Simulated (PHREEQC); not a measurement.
Part of a PHREEQC output (ion-association model, phreeqc.dat) (species under 1e-09 mol/kgw left out):

```
Initial solution 1.

-----------------------------Solution composition------------------------------

	Elements           Molality       Moles

	Cl                4.300e-03   4.300e-03
	K                 2.000e-04   2.000e-04
	N(-3)             4.100e-03   4.100e-03
	Na                1.800e-03   1.800e-03

----------------------------Description of solution----------------------------

                                       pH  =   9.163      Charge balance
                                       pe  =   4.000
    Specific Conductance (µS/cm,  25°C)  = 578
                        Density (g/cm³)  =   0.99715
                               Volume (L)  =   1.00313
                        Activity of water  =   1.000
                 Ionic strength (mol/kgw)  =   4.316e-03
                       Mass of water (kg)  =   1.000e+00
                 Total alkalinity (eq/kg)  =   1.800e-03
                       Temperature (°C)  =  25.00
                  Electrical balance (eq)  =  -3.527e-18
 Percent error, 100*(Cat-|An|)/(Cat+|An|)  =  -0.00
                               Iterations  =   7
                                  Total H  = 1.110271e+02
                                  Total O  = 5.550623e+01

----------------------------Distribution of species----------------------------

                                               Log       Log       Log    mole V
   Species          Molality    Activity  Molality  Activity     Gamma  cm³/mol

   OH-             1.583e-05   1.473e-05    -4.801    -4.832    -0.031     -4.07
   H2O             5.551e+01   9.998e-01     1.744    -0.000     0.000     18.07
Cl            4.300e-03
   Cl-             4.300e-03   4.004e-03    -2.367    -2.398    -0.031     18.11
K             2.000e-04
   K+              2.000e-04   1.862e-04    -3.699    -3.730    -0.031      9.04
N(-3)         4.100e-03
   NH4+            2.316e-03   2.152e-03    -2.635    -2.667    -0.032     17.99
   NH3             1.784e-03   1.786e-03    -2.749    -2.748     0.000     24.42
Na            1.800e-03
   Na+             1.800e-03   1.678e-03    -2.745    -2.775    -0.030     -1.43

------------------------------Saturation indices-------------------------------

  Phase               SI** log IAP   log K(298 K,   1 atm)

  H2(g)           -26.38    -29.48   -3.10  H2
  H2O(g)           -1.50     -0.00    1.50  H2O
  Halite           -6.74     -5.17    1.57  NaCl
  NH3(g)           -4.54     -2.75    1.80  NH3
  O2(g)           -30.54    -33.43   -2.89  O2
  Sylvite          -7.03     -6.13    0.90  KCl

**For a gas, SI = log10(fugacity). Fugacity = pressure * phi / 1 atm.
  For ideal gases, phi = 1.
```

Problem. What share of the N does its main species hold, and what mean charge does dissolved N carry?

Solution. NH4+ holds 56 % of the N; over all its species the charge per N is 0.56.

This is a speciation only: nothing precipitates in the calculation. Complexes and solids missing from the database can't appear. Rows of some solids may be left out of the saturation table. The pe isn't typed and stays at its default of 4, so the indices of metals, sulfur and redox gases mean little.
